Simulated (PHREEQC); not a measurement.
PHREEQC input (ion-association model, phreeqc.dat):

```
SOLUTION 1
  temp 25
  units mol/kgw
  pH 7 charge
  S(6) 0.0198
  Mn(2) 0.018
END
```

Output (species under 1e-12 mol/kgw left out):

```
Initial solution 1.

-----------------------------Solution composition------------------------------

	Elements           Molality       Moles

	Mn(2)             1.800e-02   1.800e-02
	S(6)              1.980e-02   1.980e-02

----------------------------Description of solution----------------------------

                                       pH  =   2.712      Charge balance
                                       pe  =   4.000
    Specific Conductance (µS/cm,  25°C)  = 3222
                        Density (g/cm³)  =   0.99978
                               Volume (L)  =   1.00312
                        Activity of water  =   0.999
                 Ionic strength (mol/kgw)  =   5.119e-02
                       Mass of water (kg)  =   1.000e+00
                 Total alkalinity (eq/kg)  =  -3.600e-03
                       Temperature (°C)  =  25.00
                  Electrical balance (eq)  =  -9.368e-17
 Percent error, 100*(Cat-|An|)/(Cat+|An|)  =  -0.00
                               Iterations  =   8
                                  Total H  = 1.110160e+02
                                  Total O  = 5.558542e+01

----------------------------Distribution of species----------------------------

                                               Log       Log       Log    mole V
   Species          Molality    Activity  Molality  Activity     Gamma  cm³/mol

   H+              2.273e-03   1.939e-03    -2.643    -2.712    -0.069      0.00
   OH-             6.443e-12   5.218e-12   -11.191   -11.283    -0.092     -3.87
   H2O             5.551e+01   9.994e-01     1.744    -0.000     0.000     18.07
Mn(2)         1.800e-02
   Mn+2            1.211e-02   5.807e-03    -1.917    -2.236    -0.319    -18.71
   MnSO4           5.889e-03   5.959e-03    -2.230    -2.225     0.005     22.54
   MnOH+           9.339e-11   7.695e-11   -10.030   -10.114    -0.084     (0)
S(6)          1.980e-02
   SO4-2           1.258e-02   5.771e-03    -1.900    -2.239    -0.339     15.25
   MnSO4           5.889e-03   5.959e-03    -2.230    -2.225     0.005     22.54
   HSO4-           1.327e-03   1.088e-03    -2.877    -2.963    -0.086     40.46

------------------------------Saturation indices-------------------------------

  Phase               SI** log IAP   log K(298 K,   1 atm)

  H2(g)           -13.47    -16.57   -3.10  H2
  H2O(g)           -1.50     -0.00    1.50  H2O
  Hausmannite     -38.04     22.99   61.03  Mn3O4
  Manganite       -15.44      9.90   25.34  MnOOH
  O2(g)           -56.34    -59.23   -2.89  O2
  Pyrochroite     -12.01      3.19   15.20  Mn(OH)2
  Pyrolusite      -24.77     16.61   41.38  MnO2:H2O

**For a gas, SI = log10(fugacity). Fugacity = pressure * phi / 1 atm.
  For ideal gases, phi = 1.
```

This is a speciation only: nothing precipitates in the calculation. Rows of some solids may be left out of the saturation table. The pe isn't typed and stays at its default of 4, so the indices of metals, sulfur and redox gases mean little.
